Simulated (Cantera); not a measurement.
SiCl4 + CH4 + H2 (silicon carbide growth)

Charge: 1 mol SiCl4, 0.1 mol CH4, a varied amount of H2, held at 9.00 mbar.

These are equilibrium values from Cantera (NASA tables, ideal gas, pure condensed phases), not measurements of a reactor. Candidate condensed phases: C, C6H6, C7H8, C8H18, Si, SiC; 109 gas species. Mutual solubility and eutectic melting of coexisting phases are not modelled. The tables' values for SiCl3 are old estimates. The numbers say what is thermodynamically allowed, not how fast it happens.

Task: Map the stable condensed phases over T = 852, 952, 1052, 1152, 1252, 1352, 1452, 1552, 1652, 1752, 1852, 1952, 2052, 2152 °C and n(H2) in mol = 5.8, 9.9, 14, 18, 22, 26, 30, 34.

Result: 
```
T in °C \ n(H2) in mol
         5.8 9.9  14  18  22  26  30  34
   2152    A   A   A   A   A   A   A   A
   2052    B   A   A   A   A   A   A   A
   1952    B   B   B   B   B   B   B   B
   1852    B   B   B   B   B   B   B   B
   1752    B   B   B   B   B   B   C   C
   1652    B   B   B   C   C   C   C   C
   1552    B   B   B   C   C   C   C   C
   1452    B   B   B   B   C   C   C   C
   1352    B   B   B   B   C   C   C   C
   1252    B   B   B   B   C   C   C   C
   1152    B   B   B   C   C   C   C   C
   1052    B   B   B   C   C   C   C   C
    952    B   B   C   C   C   C   C   C
    852    B   B   C   C   C   C   C   C
```
A: gas only; B: SiC; C: Si + SiC.
